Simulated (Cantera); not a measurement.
# Silicon carbide growth: CH3SiH3 + HCl + H2

Feed: 1 mol CH3SiH3, 1.6 mol HCl, a varied amount of H2, held at 0.100 bar.

Equilibrium computed with Cantera from the NASA thermochemical tables; the gas is ideal and each condensed phase is pure. Candidate condensed phases: C, C6H6, C7H8, C8H18, Si, SiC; 109 gas species. The feed counts by its element totals alone. The tables' values for SiCl3 are old estimates. Kinetics and transport are ignored.

Stable condensed phases:

```
T in K \ n(H2) in mol
         1.6   5 8.4  12  15  19  22
   2098    A   A   A   B   B   B   B
   1998    A   A   A   B   B   B   B
   1898    A   A   A   A   B   B   B
   1798    A   A   A   A   A   B   B
   1698    A   A   A   A   A   A   B
   1598    A   A   A   A   A   B   B
   1498    A   A   A   A   B   B   B
   1398    A   A   A   B   B   B   B
   1298    A   A   B   B   B   B   B
   1198    A   A   B   B   B   B   B
   1098    A   A   A   B   B   B   B
```

A: C + SiC; B: SiC.
